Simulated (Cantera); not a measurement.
Cantera run:

```python
import numpy as np
import cantera as ct

gas_names = """
    O3 B2O2 N N2O CL BOCL
""".split()
cond_names = """
    BN(s) B(b) B(L)
""".split()


# ... load() reads the species with a 1 bar reference pressure and builds the phases ...
species = {s.name: s for s in load("nasa_gas.yaml", gas_names) + load("nasa_condensed.yaml", cond_names)}
# Each term lists the table entries of one substance; the one whose range holds T is used.
reactions = {
    '6 BN + 2 O3(g) = 3 B2O2(g) + 6 N(g)':
        [(-6, ['BN(s)']), (-2, ['O3']), (3, ['B2O2']), (6, ['N'])],
    '2 N2O(g) + 2 B = 4 N(g) + B2O2(g)':
        [(-2, ['N2O']), (-2, ['B(b)', 'B(L)']), (4, ['N']), (1, ['B2O2'])],
    'N2O(g) + Cl(g) + BN = 3 N(g) + BOCl(g)':
        [(-1, ['N2O']), (-1, ['CL']), (-1, ['BN(s)']), (3, ['N']), (1, ['BOCL'])],
}


def pick(names, T):
    return next(species[n] for n in names if species[n].thermo.min_temp <= T <= species[n].thermo.max_temp)


results = []
for label, terms in reactions.items():
    print(label)
    print("     T/K   dH/kJ  dS/(J/K)   dG/kJ   log10 K")
    for T in [873, 1073, 1273, 1473, 1673, 1873, 2073, 2273, 2473, 2673, 2873]:
        used = [(nu, pick(names, T)) for nu, names in terms]
        dH = sum(nu * s.thermo.h(T) for nu, s in used) / 1e6
        dS = sum(nu * s.thermo.s(T) for nu, s in used) / 1e3
        dG = dH - T * dS / 1e3
        logK = -dG * 1e6 / (ct.gas_constant * T * np.log(10))
        results.append((label, T, dH, dS, dG, logK, [s.name for _, s in used]))
        print(f"{T:8g} {dH:8.1f} {dS:8.1f} {dG:8.1f} {logK:8.2f}")
```

It prints:

```
6 BN + 2 O3(g) = 3 B2O2(g) + 6 N(g)
     T/K   dH/kJ  dS/(J/K)   dG/kJ   log10 K
     873   2708.3   1126.0   1725.3  -103.23
    1073   2705.0   1122.6   1500.4   -73.04
    1273   2700.1   1118.4   1276.3   -52.37
    1473   2693.8   1113.9   1053.1   -37.34
    1673   2686.0   1108.9    830.8   -25.94
    1873   2676.5   1103.6    609.5   -17.00
    2073   2665.4   1097.9    389.3    -9.81
    2273   2652.5   1092.0    170.3    -3.91
    2473   2638.1   1086.0    -47.5     1.00
    2673   2622.3   1079.8   -264.0     5.16
    2873   2605.5   1073.7   -479.4     8.72
2 N2O(g) + 2 B = 4 N(g) + B2O2(g)
     T/K   dH/kJ  dS/(J/K)   dG/kJ   log10 K
     873   1281.6    426.5    909.2   -54.40
    1073   1281.8    426.8    823.9   -40.11
    1273   1281.3    426.4    738.5   -30.30
    1473   1280.1    425.5    653.3   -23.17
    1673   1278.4    424.4    568.3   -17.74
    1873   1276.2    423.2    483.6   -13.49
    2073   1273.5    421.8    399.1   -10.06
    2273   1270.3    420.4    314.9    -7.24
    2473   1166.2    376.1    236.2    -4.99
    2673   1162.2    374.5    161.1    -3.15
    2873   1158.2    373.1     86.4    -1.57
N2O(g) + Cl(g) + BN = 3 N(g) + BOCl(g)
     T/K   dH/kJ  dS/(J/K)   dG/kJ   log10 K
     873   1156.2    311.9    883.9   -52.89
    1073   1156.0    311.7    821.5   -39.99
    1273   1155.2    311.0    759.3   -31.15
    1473   1154.0    310.2    697.2   -24.72
    1673   1152.6    309.3    635.2   -19.83
    1873   1151.0    308.3    573.4   -15.99
    2073   1149.2    307.4    511.9   -12.90
    2273   1147.4    306.6    450.5   -10.35
    2473   1145.5    305.8    389.2    -8.22
    2673   1143.7    305.1    328.1    -6.41
    2873   1141.9    304.5    267.2    -4.86
```

Cantera with NASA thermochemical tables; ideal gases at 1 bar, condensed phases pure. The tables' values for BOCl are old estimates. Condensed species are held in their standard states even where they would react or evaporate.
